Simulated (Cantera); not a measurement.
Input: 1 mol Pb, a varied amount of NH₃, 87 mol CO, held at 1775 K and 0.0510 bar.

These are equilibrium values from Cantera (NASA tables, ideal gas, pure condensed phases), not measurements of a reactor. Candidate condensed phases: C, C₆H₆, C₇H₈, C₈H₁₈, H₂O, Pb, PbO, PbO₂, Pb₃O₄; 139 gas species. The numbers say what is thermodynamically allowed, not how fast it happens.

Task: At 0.56 mol NH₃, list the 4 most abundant gas species with their mole fractions, and the condensed phases.

Result: CO 0.976, Pb 0.0112, H₂ 0.00936, N₂ 0.00314. Condensed: gas only.
